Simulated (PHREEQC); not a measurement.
Part of a PHREEQC output (ion-association model, wateq4f.dat) (species under 1e-09 mol/kgw left out):

```
Initial solution 1.

-----------------------------Solution composition------------------------------

	Elements           Molality       Moles

	Al                2.200e-01   2.200e-01
	Cl                2.900e-01   2.900e-01
	K                 2.900e-01   2.900e-01
	N(5)              1.280e-02   1.280e-02
	S(6)              3.300e-01   3.300e-01
	Zn                6.400e-03   6.400e-03

----------------------------Description of solution----------------------------

                                       pH  =   3.196      Charge balance
                                       pe  =   4.000
                        Activity of water  =   0.985
                 Ionic strength (mol/kgw)  =   6.382e-01
                       Mass of water (kg)  =   1.000e+00
                 Total alkalinity (eq/kg)  =  -3.245e-11
                       Temperature (°C)  =  80.00
                  Electrical balance (eq)  =  -5.652e-11
 Percent error, 100*(Cat-|An|)/(Cat+|An|)  =  -0.00
                               Iterations  =  13
                                  Total H  = 1.110214e+02
                                  Total O  = 5.686909e+01

----------------------------Distribution of species----------------------------

                                               Log       Log       Log    mole V
   Species          Molality    Activity  Molality  Activity     Gamma  cm³/mol

   H+              8.643e-04   6.364e-04    -3.063    -3.196    -0.133      0.00
   H2O             5.551e+01   9.851e-01     1.744    -0.007     0.000     18.54
Al            2.200e-01
   AlSO4+          1.405e-01   8.742e-02    -0.852    -1.058    -0.206     (0)
   Al(SO4)2-       4.822e-02   3.001e-02    -1.317    -1.523    -0.206     (0)
   Al+3            2.722e-02   1.731e-03    -1.565    -2.762    -1.197     (0)
   AlOH+2          3.660e-03   6.626e-04    -2.437    -3.179    -0.742     (0)
   Al(OH)2+        4.039e-04   2.635e-04    -3.394    -3.579    -0.186     (0)
   AlHSO4+2        4.183e-05   1.107e-05    -4.379    -4.956    -0.577     (0)
   Al(OH)3         8.395e-07   9.724e-07    -6.076    -6.012     0.064     (0)
   Al(OH)4-        1.903e-08   1.184e-08    -7.721    -7.927    -0.206     (0)
Cl            2.900e-01
   Cl-             2.863e-01   1.706e-01    -0.543    -0.768    -0.225     (0)
   ZnCl+           2.503e-03   1.511e-03    -2.602    -2.821    -0.219     (0)
   ZnCl2           2.807e-04   3.251e-04    -3.552    -3.488     0.064     (0)
   ZnCl3-          1.362e-04   8.221e-05    -3.866    -4.085    -0.219     (0)
   ZnCl4-2         6.066e-05   1.015e-05    -4.217    -4.993    -0.776     (0)
   ZnOHCl          3.205e-09   3.712e-09    -8.494    -8.430     0.064     (0)
K             2.900e-01
   K+              2.575e-01   1.534e-01    -0.589    -0.814    -0.225     (0)
   KSO4-           3.251e-02   2.121e-02    -1.488    -1.674    -0.186     (0)
N(5)          1.280e-02
   NO3-            1.280e-02   7.165e-03    -1.893    -2.145    -0.252     (0)
S(6)          3.300e-01
   AlSO4+          1.405e-01   8.742e-02    -0.852    -1.058    -0.206     (0)
   SO4-2           5.545e-02   8.750e-03    -1.256    -2.058    -0.802     (0)
   Al(SO4)2-       4.822e-02   3.001e-02    -1.317    -1.523    -0.206     (0)
   KSO4-           3.251e-02   2.121e-02    -1.488    -1.674    -0.186     (0)
   HSO4-           3.564e-03   2.219e-03    -2.448    -2.654    -0.206     (0)
   ZnSO4           1.075e-03   1.245e-03    -2.969    -2.905     0.064     (0)
   Zn(SO4)2-2      2.340e-04   6.196e-05    -3.631    -4.208    -0.577     (0)
   AlHSO4+2        4.183e-05   1.107e-05    -4.379    -4.956    -0.577     (0)
Zn            6.400e-03
   ZnCl+           2.503e-03   1.511e-03    -2.602    -2.821    -0.219     (0)
   Zn+2            2.110e-03   4.246e-04    -2.676    -3.372    -0.696     (0)
   ZnSO4           1.075e-03   1.245e-03    -2.969    -2.905     0.064     (0)
   ZnCl2           2.807e-04   3.251e-04    -3.552    -3.488     0.064     (0)
   Zn(SO4)2-2      2.340e-04   6.196e-05    -3.631    -4.208    -0.577     (0)
   ZnCl3-          1.362e-04   8.221e-05    -3.866    -4.085    -0.219     (0)
   ZnCl4-2         6.066e-05   1.015e-05    -4.217    -4.993    -0.776     (0)
   ZnOH+           3.402e-08   2.441e-08    -7.468    -7.613    -0.144     (0)
   ZnOHCl          3.205e-09   3.712e-09    -8.494    -8.430     0.064     (0)

------------------------------Saturation indices-------------------------------

  Phase               SI** log IAP   log K(353 K,   1 atm)

  Al(OH)3(a)       -0.97      6.81    7.77  Al(OH)3
  AlumK            -3.42     -7.77   -4.35  KAl(SO4)2:12H2O
  Alunite          13.06      5.92   -7.14  KAl3(SO4)2(OH)6
  Basaluminite     -3.91     18.79   22.70  Al4(OH)10SO4
  Bianchite        -3.69     -5.47   -1.78  ZnSO4:6H2O
  Boehmite          1.45      6.81    5.37  AlOOH
  Diaspore          2.75      6.81    4.06  AlOOH
  Gibbsite          1.30      6.81    5.51  Al(OH)3
  Goslarite        -3.89     -5.48   -1.58  ZnSO4:7H2O
  H2(g)           -14.39    -17.74   -3.35  H2
  H2O(g)           -0.32     -0.01    0.31  H2O
  Jurbanite         1.60     -1.63   -3.23  AlOHSO4
  O2(g)           -38.82    -41.92   -3.11  O2
  Zincite(c)       -5.63      3.01    8.64  ZnO
  Zincosite        -6.25     -5.43    0.82  ZnSO4
  Zn(NO3)2:6H2O   -11.77     -7.70    4.07  Zn(NO3)2:6H2O
  Zn(OH)2-a        -9.44      3.01   12.45  Zn(OH)2
  Zn(OH)2-b        -8.74      3.01   11.75  Zn(OH)2
  Zn(OH)2-c        -9.19      3.01   12.20  Zn(OH)2
  Zn(OH)2-e        -8.49      3.01   11.50  Zn(OH)2
  Zn(OH)2-g        -8.70      3.01   11.71  Zn(OH)2
  Zn2(OH)2SO4      -9.92     -2.42    7.50  Zn2(OH)2SO4
  Zn2(OH)3Cl      -13.14      2.06   15.20  Zn2(OH)3Cl
  Zn3O(SO4)2      -19.79     -7.85   11.94  ZnO:2ZnSO4
  Zn4(OH)6SO4     -24.81      3.59   28.40  Zn4(OH)6SO4
  Zn5(OH)8Cl2     -31.38      7.12   38.50  Zn5(OH)8Cl2
  ZnCl2            -9.94     -4.91    5.03  ZnCl2
  ZnMetal         -32.93    -11.37   21.56  Zn
  ZnO(a)           -8.30      3.01   11.31  ZnO
  ZnSO4:H2O        -3.65     -5.44   -1.78  ZnSO4:H2O

**For a gas, SI = log10(fugacity). Fugacity = pressure * phi / 1 atm.
  For ideal gases, phi = 1.
```

**Question.** What share of the Zn does its main species hold, and what mean charge does dissolved Zn carry?

**Answer.** ZnCl+ holds 39 % of the Zn; over all its species the charge per Zn is 0.94.

No solid was allowed to form. The solution is supersaturated, for example in Boehmite (slow to form), Gibbsite (slow to form), so a real one may precipitate; this is no full list. Constants without temperature data keep their 25 °C values here. Rows of some solids may be left out of the saturation table. The pe isn't typed and stays at its default of 4, so the indices of metals, sulfur and redox gases mean little. Solids whose constants lack an enthalpy keep their 25 °C log K in the table.
